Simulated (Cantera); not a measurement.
A Cantera script and its output.

```python
import numpy as np
import cantera as ct

gas = ct.Solution("gri30.yaml")
gas.TPX = 700, 13332, {'C2H6': 1, 'O2': 2.69, 'N2': 11.6}
flame = ct.FreeFlame(gas, width=0.16)
flame.set_refine_criteria(ratio=3, slope=0.08, curve=0.16)
flame.transport_model = "mixture-averaged"
flame.solve(loglevel=0, auto=True)
flame.transport_model = "multicomponent"
flame.soret_enabled = False
flame.solve(loglevel=0, refine_grid=True)
z, T = flame.grid, flame.T
thick = (T[-1] - T[0]) / np.gradient(T, z).max()
show = ['C2H6', 'O2', 'CH4', 'H2', 'CO2', 'CO']
print(f"laminar burning velocity  {flame.velocity[0] * 100:.3f} cm/s")
print(f"burnt temperature         {T[-1]:.1f} K")
print(f"thermal thickness         {thick * 1e3:.4f} mm")
print(f"grid points               {len(z)}")
z0 = z[flame.heat_release_rate.argmax()]
print(f"{'z/mm':>9s}{'T/K':>9s}{'u/(m/s)':>9s}" + "".join(f"{s:>11s}" for s in show))
rows = []
for k in (-3, -2, -1.5, -1, -0.5, -0.25, 0, 0.25, 0.5, 1, 2, 4, 8):
    zz = z0 + k * thick
    rows.append([k * thick, np.interp(zz, z, T), np.interp(zz, z, flame.velocity),
                 *(np.interp(zz, z, flame.X[gas.species_index(s)]) for s in show)])
    print(f"{rows[-1][0] * 1e3:9.3f}{rows[-1][1]:9.1f}{rows[-1][2]:9.3f}" + "".join(f"{x:11.3e}" for x in rows[-1][3:]))
```

Output:

```
laminar burning velocity  178.752 cm/s
burnt temperature         2238.6 K
thermal thickness         2.0375 mm
grid points               163
     z/mm      T/K  u/(m/s)       C2H6         O2        CH4         H2        CO2         CO
   -6.113    700.1    1.791  6.527e-02  1.755e-01  1.043e-06  2.122e-03  1.142e-07  4.348e-06
   -4.075    701.7    1.802  6.501e-02  1.747e-01  1.191e-05  6.056e-03  2.134e-06  5.752e-05
   -3.056    708.4    1.828  6.461e-02  1.732e-01  5.473e-05  1.074e-02  1.479e-05  2.977e-04
   -2.038    762.1    1.990  6.253e-02  1.669e-01  3.736e-04  1.988e-02  1.930e-04  2.445e-03
   -1.019   1111.5    3.000  4.326e-02  1.322e-01  2.483e-03  3.543e-02  2.727e-03  2.084e-02
   -0.509   1472.3    4.091  1.678e-02  9.232e-02  4.105e-03  4.344e-02  7.564e-03  4.678e-02
    0.000   1810.8    5.141  1.141e-03  4.912e-02  2.567e-03  4.518e-02  1.573e-02  7.538e-02
    0.509   1979.6    5.648  8.071e-06  2.244e-02  4.999e-04  4.004e-02  2.520e-02  8.539e-02
    1.019   2027.2    5.777  1.468e-08  1.100e-02  5.082e-05  3.580e-02  3.368e-02  8.198e-02
    2.038   2045.4    5.808  3.132e-13  5.104e-03  4.038e-07  3.443e-02  4.396e-02  7.338e-02
    4.075   2055.3    5.819  9.273e-18  3.841e-03  1.189e-10  3.554e-02  4.993e-02  6.805e-02
    8.150   2065.4    5.841  9.078e-19  3.542e-03  2.115e-14  3.582e-02  5.116e-02  6.699e-02
   16.300   2081.4    5.879 -4.556e-19  3.224e-03  3.135e-16  3.565e-02  5.137e-02  6.693e-02
```

Computed with Cantera and GRI-Mech 3.0 (53 species, 325 reactions). Burning velocities carry a grid error of a few per cent, more on coarse grids.
